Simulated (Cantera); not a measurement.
Input: 1 mol Fe2O3, 0.12 mol SO2, 0.78 mol H2O, 0.052 mol H2S.

Method: chemical equilibrium by Gibbs-energy minimisation in Cantera with the NASA 1993 tables (ideal gas, pure condensed phases). Candidate condensed phases: Fe, FeO, Fe(OH)2, Fe(OH)3, FeS, FeSO4, FeS2, Fe2O3, Fe2(SO4)3, Fe3O4, H2O, H2SO4, S; 22 gas species. Mutual solubility and eutectic melting of coexisting phases are not modelled. Kinetics and transport are ignored.

Stable condensed phases, one row left out:

```
T in °C \ P in Pa
            1000    3000    8800   26000   77000  230000  680000 2000000
   1577        A       A       A       A       A       A       A       A
   1477        A       A       A       A       A       A       A       B
   1377        A       A       A       A       A       B       B       B
   1177        A       B       B       B       B       B       B       B
   1077        B       B       B       B       B       B       B       B
    977        B       B       B       B       B       B       B       B
    877        B       B       B       B       B       B       B       B
    777        B       B       B       B       B       B       B       B
    677        B       B       B       B       B       B       B       B
```

A: Fe3O4; B: Fe2O3 + Fe3O4.

Question: Give the row for 1277 °C.

Answer: 1000: Fe3O4; 3000: Fe3O4; 8800: Fe3O4; 26000: Fe2O3 + Fe3O4; 77000: Fe2O3 + Fe3O4; 230000: Fe2O3 + Fe3O4; 680000: Fe2O3 + Fe3O4; 2000000: Fe2O3 + Fe3O4.
